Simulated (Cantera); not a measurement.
A closed system holds: 1 mol CH3SiH3, 0.019 mol HCl, a varied amount of H2, held at 10.0 mbar.

Cantera equilibrium calculation (NASA polynomials, part measured and part estimated; ideal gas, pure solids and liquids). Candidate condensed phases: C, C6H6, C7H8, C8H18, Si, SiC; 109 gas species. The feed counts by its element totals alone. Mutual solubility and eutectic melting of coexisting phases are not modelled. The tables' values for SiCl3 are old estimates. Equilibrium is a limit: real reactors are often held back by kinetics, nucleation or transport.

Stable condensed phases, one row left out:

```
T in K \ n(H2) in mol
           48   80  140  230  380  640 1100 1800
   2298     A    B    C    C    C    C    C    C
   2198     D    D    D    C    C    C    C    C
   2098     D    D    D    D    D    C    C    C
   1998     D    D    D    D    D    D    D    D
   1898     D    D    D    D    D    D    D    D
   1798     D    D    D    D    D    D    D    D
   1698     D    D    D    D    D    D    D    D
   1598     D    D    D    D    D    D    D    D
   1498     D    D    D    D    D    D    D    D
   1398     D    D    D    D    D    D    D    D
   1298     D    D    D    D    D    D    E    E
   1198     D    D    D    D    D    E    E    E
    998     D    D    D    D    E    E    E    E
```

A: C + SiC; B: C; C: gas only; D: SiC; E: Si + SiC.

Problem. Give the row for 1098 K.

Solution. 48: SiC; 80: SiC; 140: SiC; 230: SiC; 380: Si + SiC; 640: Si + SiC; 1100: Si + SiC; 1800: Si + SiC.
